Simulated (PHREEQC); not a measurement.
Consider water at 20 °C with 0.048 mol/kgw MnSO4, 0.034 mol/kgw ZnCl2 and 0.000275 mol/kgw Na2SO4. Closed to the air; pH follows from the charge balance.

All values are PHREEQC results (ion-association model, wateq4f.dat), not measurements.

### Question
Give the saturation index SI = log(IAP/K) of Zn(OH)2-e (Zn(OH)2), Zn(OH)2-a (Zn(OH)2), Zincite(c) (ZnO), Goslarite (ZnSO4:7H2O), before anything precipitates. Which could form?

### Answer
Zn(OH)2-e -2.59; Zn(OH)2-a -3.54; Zincite(c) -2.50; Goslarite -2.33. All of them are undersaturated. (pH 5.54.)
